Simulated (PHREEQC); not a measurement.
Part of a PHREEQC output (ion-association model, wateq4f.dat) (species under 1e-09 mol/kgw left out):

```
Initial solution 1.

-----------------------------Solution composition------------------------------

	Elements           Molality       Moles

	C(4)              3.394e-04   3.394e-04  Equilibrium with CO2(g)
	Cs                1.500e-02   1.500e-02
	F                 3.146e-02   3.146e-02
	N(-3)             8.200e-04   8.200e-04
	Si                4.100e-04   4.100e-04

----------------------------Description of solution----------------------------

                                       pH  =   3.217      Charge balance
                                       pe  =   4.000
                        Activity of water  =   0.999
                 Ionic strength (mol/kgw)  =   1.691e-02
                       Mass of water (kg)  =   1.000e+00
                 Total alkalinity (eq/kg)  =  -1.564e-02
                       Total CO2 (mol/kg)  =   3.394e-04
                       Temperature (°C)  =  25.00
                  Electrical balance (eq)  =   1.084e-18
 Percent error, 100*(Cat-|An|)/(Cat+|An|)  =   0.00
                               Iterations  =  15
                                  Total H  = 1.110297e+02
                                  Total O  = 5.550690e+01

----------------------------Distribution of species----------------------------

                                               Log       Log       Log    mole V
   Species          Molality    Activity  Molality  Activity     Gamma  cm³/mol

   H+              6.774e-04   6.067e-04    -3.169    -3.217    -0.048      0.00
   H2O             5.551e+01   9.992e-01     1.744    -0.000     0.000     18.07
C(4)          3.394e-04
   CO2             3.391e-04   3.405e-04    -3.470    -3.468     0.002     (0)
   HCO3-           2.824e-07   2.494e-07    -6.549    -6.603    -0.054     (0)
Cs            1.500e-02
   Cs+             1.500e-02   1.318e-02    -1.824    -1.880    -0.056     (0)
F             3.146e-02
   F-              1.499e-02   1.313e-02    -1.824    -1.882    -0.058     (0)
   HF              1.190e-02   1.194e-02    -1.925    -1.923     0.002     (0)
   HF2-            6.869e-04   6.014e-04    -3.163    -3.221    -0.058     (0)
   SiF6-2          4.100e-04   2.479e-04    -3.387    -3.606    -0.219     (0)
   H2F2            3.702e-04   3.716e-04    -3.432    -3.430     0.002     (0)
N(-3)         8.200e-04
   NH4+            8.200e-04   7.206e-04    -3.086    -3.142    -0.056     (0)
Si            4.100e-04
   SiF6-2          4.100e-04   2.479e-04    -3.387    -3.606    -0.219     (0)

------------------------------Saturation indices-------------------------------

  Phase               SI** log IAP   log K(298 K,   1 atm)

  Chalcedony       -6.08     -9.63   -3.55  SiO2
  CO2(g)           -2.00     -3.47   -1.47  CO2
  Cristobalite     -6.04     -9.63   -3.59  SiO2
  H2(g)           -14.43    -17.58   -3.15  H2
  H2O(g)           -1.51     -0.00    1.51  H2O
  NH3(g)          -10.94     -9.17    1.77  NH3
  O2(g)           -54.32    -57.21   -2.89  O2
  Quartz           -5.65     -9.63   -3.98  SiO2
  Silicagel        -6.61     -9.63   -3.02  SiO2
  SiO2(a)          -6.92     -9.63   -2.71  SiO2

**For a gas, SI = log10(fugacity). Fugacity = pressure * phi / 1 atm.
  For ideal gases, phi = 1.
```

Question: What share of the F does its main species hold, and what mean charge does dissolved F carry?

Answer: F- holds 48 % of the F; over all its species the charge per F is -0.52.

No solid was allowed to form. Complexes and solids missing from the database can't appear. SiF6-2 is the database's only silicon fluoride. Rows of some solids may be left out of the saturation table. The pe isn't typed and stays at its default of 4, so the indices of metals, sulfur and redox gases mean little.
